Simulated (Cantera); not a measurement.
Predominance diagram of Mg at 625 K against the partial pressures of O2 and Cl2 (log10, bar). Source: NASA polynomial tables (part measured, part estimated), evaluated in Cantera. Candidates: Mg(s), MgCl2(s), MgO(s). Only these pure phases compete in this equilibrium. Not in the tables: oxide halides.

```
log p(Cl2) \ log p(O2)
        columns: -52, -49.5, -47, -44.6, -42.1, -39.6, -37.1, -34.7, -32.2, -29.7, -27.2, -24.8, -22.3, -19.8, -17.3, -14.9, -12.4, -9.9, -7.4, -5, -2.5, 0
      0  A A A A A A A A A A A A A A A A A A A A A A
   -5.1  A A A A A A A A A A A A A A A A A A B B B B
  -10.2  A A A A A A A A A A A A A A B B B B B B B B
  -15.2  A A A A A A A A A A B B B B B B B B B B B B
  -20.3  A A A A A A B B B B B B B B B B B B B B B B
  -25.4  A B B B B B B B B B B B B B B B B B B B B B
  -30.5  B B B B B B B B B B B B B B B B B B B B B B
  -35.5  B B B B B B B B B B B B B B B B B B B B B B
  -40.6  B B B B B B B B B B B B B B B B B B B B B B
  -45.7  B B B B B B B B B B B B B B B B B B B B B B
  -50.8  B B B B B B B B B B B B B B B B B B B B B B
  -55.8  B B B B B B B B B B B B B B B B B B B B B B
  -60.9  B B B B B B B B B B B B B B B B B B B B B B
    -66  B B B B B B B B B B B B B B B B B B B B B B
```

A: MgCl2(s); B: MgO(s).
